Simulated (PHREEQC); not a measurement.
PHREEQC input (ion-association model, wateq4f.dat):

```
SOLUTION 1
  temp 25
  units mol/kgw
  pH 7 charge
  Se(4) 0.083
END
```

Output (species under 1e-12 mol/kgw left out):

```
Initial solution 1.

-----------------------------Solution composition------------------------------

	Elements           Molality       Moles

	Se(4)             8.300e-02   8.300e-02

----------------------------Description of solution----------------------------

                                       pH  =   1.947      Charge balance
                                       pe  =   4.000
                        Activity of water  =   0.998
                 Ionic strength (mol/kgw)  =   1.247e-02
                       Mass of water (kg)  =   1.000e+00
                 Total alkalinity (eq/kg)  =  -1.660e-01
                       Temperature (°C)  =  25.00
                  Electrical balance (eq)  =   5.554e-17
 Percent error, 100*(Cat-|An|)/(Cat+|An|)  =   0.00
                               Iterations  =   8
                                  Total H  = 1.111784e+02
                                  Total O  = 5.575522e+01

----------------------------Distribution of species----------------------------

                                               Log       Log       Log    mole V
   Species          Molality    Activity  Molality  Activity     Gamma  cm³/mol

   H+              1.247e-02   1.130e-02    -1.904    -1.947    -0.043      0.00
   H2O             5.551e+01   9.984e-01     1.744    -0.001     0.000     18.07
Se(4)         8.300e-02
   H2SeO3          7.053e-02   7.073e-02    -1.152    -1.150     0.001     (0)
   HSeO3-          1.247e-02   1.113e-02    -1.904    -1.953    -0.049     (0)
   SeO3-2          4.907e-09   3.115e-09    -8.309    -8.507    -0.197     (0)

------------------------------Saturation indices-------------------------------

  Phase               SI** log IAP   log K(298 K,   1 atm)

  H2(g)           -11.89    -15.04   -3.15  H2
  H2O(g)           -1.51     -0.00    1.51  H2O
  O2(g)           -59.40    -62.29   -2.89  O2
  SeO2             -4.02    -12.40   -8.38  SeO2

**For a gas, SI = log10(fugacity). Fugacity = pressure * phi / 1 atm.
  For ideal gases, phi = 1.
```

This is a speciation only: nothing precipitates in the calculation. Rows of some solids may be left out of the saturation table. The pe isn't typed and stays at its default of 4, so the indices of metals, sulfur and redox gases mean little.
